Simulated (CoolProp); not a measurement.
R1234ze(E) at 298.15 K and 1.89 MPa flows at 0.1 m/s in a round tube of 50 mm bore and 0.25 µm roughness, fully developed (64/Re and Nu = 3.66 if laminar; Colebrook and Gnielinski if turbulent). Each further row changes one setting.

Computed with CoolProp (reference Helmholtz-energy equation of state, Thol 2016).

```tsv
case	Reynolds number	Darcy friction factor	pressure drop (Pa/m)	heat-transfer coefficient (W/(m² K))	mass flow (kg/h)
as stated	?	0.0234	?	239	?
velocity 0.2 m/s	60500	0.0200	9.38	?	1650
diameter 100 mm	60500	0.0200	1.17	?	3310
```

Q: Some entries are withheld; supply them.

A: 
- as stated, Reynolds number: 30300
- as stated, pressure drop (Pa/m): 2.74
- as stated, mass flow (kg/h): 827
- velocity 0.2 m/s, heat-transfer coefficient (W/(m² K)): 431
- diameter 100 mm, heat-transfer coefficient (W/(m² K)): 215

Viscosity comes from a separate model (Bell 2016), an estimate that may be off by 10 % or more. Thermal conductivity comes from a separate model (Perkins 2011).
